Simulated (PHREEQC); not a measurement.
Make-up at 25 °C: 0.00175 mol (CH3)4NF and 4.2e-05 mol NaH2PO4 per kg of water. Closed to the air; pH follows from the charge balance.

The numbers come from PHREEQC with the ion-association model, phreeqc.dat.

This is a speciation only: nothing precipitates in the calculation.

Q: Estimate the pH.

A: pH 6.05.

Q: In which forms is P present?

A: H2PO4- 93 %, HPO4-2 7.5 % of the P.

Species that the database lacks are ignored. (CH3)4N+ isn't in the database: it is added as a free cation with an ion size of 4 Å.
